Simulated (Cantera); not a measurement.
Cantera run, input and output.

```python
import numpy as np
import cantera as ct

gas = ct.Solution("gri30.yaml")
gas.TPX = 575, 75000, {'CH4': 1, 'C2H6': 0.82, 'O2': 2.8, 'N2': 14.1}
flame = ct.FreeFlame(gas, width=0.049)
flame.set_refine_criteria(ratio=3, slope=0.08, curve=0.16)
flame.transport_model = "mixture-averaged"
flame.solve(loglevel=0, auto=True)
z, T = flame.grid, flame.T
thick = (T[-1] - T[0]) / np.gradient(T, z).max()
show = ['CH4', 'C2H6', 'O2', 'H2O2', 'CH2O', 'CO']
print(f"laminar burning velocity  {flame.velocity[0] * 100:.3f} cm/s")
print(f"burnt temperature         {T[-1]:.1f} K")
print(f"thermal thickness         {thick * 1e3:.4f} mm")
print(f"grid points               {len(z)}")
z0 = z[flame.heat_release_rate.argmax()]
print(f"{'z/mm':>9s}{'T/K':>9s}{'u/(m/s)':>9s}" + "".join(f"{s:>11s}" for s in show))
rows = []
for k in (-3, -2, -1.5, -1, -0.5, -0.25, 0, 0.25, 0.5, 1, 2, 4, 8):
    zz = z0 + k * thick
    rows.append([k * thick, np.interp(zz, z, T), np.interp(zz, z, flame.velocity),
                 *(np.interp(zz, z, flame.X[gas.species_index(s)]) for s in show)])
    print(f"{rows[-1][0] * 1e3:9.3f}{rows[-1][1]:9.1f}{rows[-1][2]:9.3f}" + "".join(f"{x:11.3e}" for x in rows[-1][3:]))
```

Result:

```
laminar burning velocity  21.777 cm/s
burnt temperature         1782.5 K
thermal thickness         1.6990 mm
grid points               125
     z/mm      T/K  u/(m/s)        CH4       C2H6         O2       H2O2       CH2O         CO
   -5.097    575.9    0.219  5.305e-02  4.356e-02  1.486e-01  2.553e-07  4.059e-07  2.939e-05
   -3.398    581.6    0.223  5.243e-02  4.321e-02  1.471e-01  2.136e-06  4.571e-06  2.461e-04
   -2.549    600.5    0.232  5.138e-02  4.265e-02  1.445e-01  8.931e-06  2.438e-05  1.035e-03
   -1.699    685.9    0.269  4.800e-02  4.031e-02  1.352e-01  4.368e-05  1.650e-04  5.231e-03
   -0.850    994.8    0.402  3.720e-02  2.716e-02  1.000e-01  1.559e-04  1.014e-03  2.472e-02
   -0.425   1275.9    0.527  2.708e-02  1.117e-02  6.447e-02  6.250e-05  1.428e-03  4.691e-02
    0.000   1543.5    0.648  1.567e-02  1.346e-03  2.913e-02  1.095e-06  4.221e-04  7.072e-02
    0.425   1686.3    0.712  8.375e-03  1.567e-04  1.070e-02  1.435e-07  9.271e-05  8.122e-02
    0.850   1742.8    0.737  5.667e-03  4.796e-05  4.162e-03  4.223e-08  3.499e-05  8.356e-02
    1.699   1775.8    0.751  4.284e-03  1.199e-05  9.821e-04  7.410e-09  1.028e-05  8.339e-02
    3.398   1786.7    0.755  3.809e-03  2.854e-06  1.686e-04  9.132e-10  3.305e-06  8.213e-02
    6.796   1788.6    0.756  3.508e-03  1.187e-06  2.211e-05  1.075e-10  1.803e-06  8.094e-02
   13.592   1787.5    0.756  3.140e-03  8.093e-07  1.410e-06  1.428e-11  1.408e-06  8.033e-02
```

Cantera simulation using GRI-Mech 3.0 (53 species, 325 reactions); the numbers are that mechanism's predictions, not measurements. Burning velocities carry a grid error of a few per cent, more on coarse grids.
